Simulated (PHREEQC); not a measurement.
Part of a PHREEQC output (ion-association model, phreeqc.dat) (species under 1e-09 mol/kgw left out):

```
Initial solution 1.

-----------------------------Solution composition------------------------------

	Elements           Molality       Moles

	B                 8.600e-04   8.600e-04
	C(4)              3.500e-02   3.500e-02
	F                 3.440e-03   3.440e-03
	K                 7.000e-02   7.000e-02
	Na                8.600e-04   8.600e-04
	S(6)              8.400e-04   8.400e-04

----------------------------Description of solution----------------------------

                                       pH  =  10.493      Charge balance
                                       pe  =   4.000
    Specific Conductance (µS/cm,  45°C)  = 11654
                        Density (g/cm³)  =   0.99450
                               Volume (L)  =   1.01065
                        Activity of water  =   0.998
                 Ionic strength (mol/kgw)  =   9.904e-02
                       Mass of water (kg)  =   1.000e+00
                 Total alkalinity (eq/kg)  =   6.574e-02
                       Total CO2 (mol/kg)  =   3.500e-02
                       Temperature (°C)  =  45.00
                  Electrical balance (eq)  =  -4.168e-16
 Percent error, 100*(Cat-|An|)/(Cat+|An|)  =  -0.00
                               Iterations  =   8
                                  Total H  = 1.110226e+02
                                  Total O  = 5.561882e+01

----------------------------Distribution of species----------------------------

                                               Log       Log       Log    mole V
   Species          Molality    Activity  Molality  Activity     Gamma  cm³/mol

   OH-             1.660e-03   1.254e-03    -2.780    -2.902    -0.122     -3.34
   H2O             5.551e+01   9.981e-01     1.744    -0.001     0.000     18.19
B             8.600e-04
   H2BO3-          8.349e-04   6.467e-04    -3.078    -3.189    -0.111     (0)
   H3BO3           2.506e-05   2.563e-05    -4.601    -4.591     0.010     40.43
   BF(OH)3-        4.164e-08   3.225e-08    -7.380    -7.491    -0.111     (0)
C(4)          3.500e-02
   CO3-2           2.796e-02   1.048e-02    -1.554    -1.980    -0.426     -3.79
   HCO3-           6.753e-03   5.285e-03    -2.170    -2.277    -0.107     26.11
   NaCO3-          2.877e-04   2.228e-04    -3.541    -3.652    -0.111      0.79
   NaHCO3          1.159e-06   1.186e-06    -5.936    -5.926     0.010      1.80
   CO2             3.236e-07   3.311e-07    -6.490    -6.480     0.010     35.41
F             3.440e-03
   F-              3.439e-03   2.597e-03    -2.464    -2.586    -0.122     -1.09
   NaF             6.480e-07   6.629e-07    -6.188    -6.179     0.010      7.85
   BF(OH)3-        4.164e-08   3.225e-08    -7.380    -7.491    -0.111     (0)
K             7.000e-02
   K+              6.984e-02   5.292e-02    -1.156    -1.276    -0.120      9.75
   KSO4-           1.615e-04   1.264e-04    -3.792    -3.898    -0.107     34.66
Na            8.600e-04
   Na+             5.697e-04   4.436e-04    -3.244    -3.353    -0.109     -0.31
   NaCO3-          2.877e-04   2.228e-04    -3.541    -3.652    -0.111      0.79
   NaHCO3          1.159e-06   1.186e-06    -5.936    -5.926     0.010      1.80
   NaSO4-          7.842e-07   6.137e-07    -6.106    -6.212    -0.107     15.43
   NaF             6.480e-07   6.629e-07    -6.188    -6.179     0.010      7.85
S(6)          8.400e-04
   SO4-2           6.777e-04   2.451e-04    -3.169    -3.611    -0.442     17.25
   KSO4-           1.615e-04   1.264e-04    -3.792    -3.898    -0.107     34.66
   NaSO4-          7.842e-07   6.137e-07    -6.106    -6.212    -0.107     15.43

------------------------------Saturation indices-------------------------------

  Phase               SI** log IAP   log K(318 K,   1 atm)

  CO2(g)           -4.81     -6.48   -1.67  CO2
  H2(g)           -29.08    -32.22   -3.13  H2
  H2O(g)           -1.03     -0.00    1.03  H2O
  O2(g)           -18.89    -21.90   -3.01  O2

**For a gas, SI = log10(fugacity). Fugacity = pressure * phi / 1 atm.
  For ideal gases, phi = 1.
```

What share of the B does its main species hold, and what mean charge does dissolved B carry?

H2BO3- holds 97 % of the B; over all its species the charge per B is -0.97.

No solid was allowed to form. At this temperature some constants are extrapolated from 25 °C, and those without enthalpy data are left unchanged. Real BF4- forms and hydrolyses slowly; the run takes it at equilibrium. Rows of some solids may be left out of the saturation table. The pe isn't typed and stays at its default of 4, so the indices of metals, sulfur and redox gases mean little. Solids whose constants lack an enthalpy keep their 25 °C log K in the table.
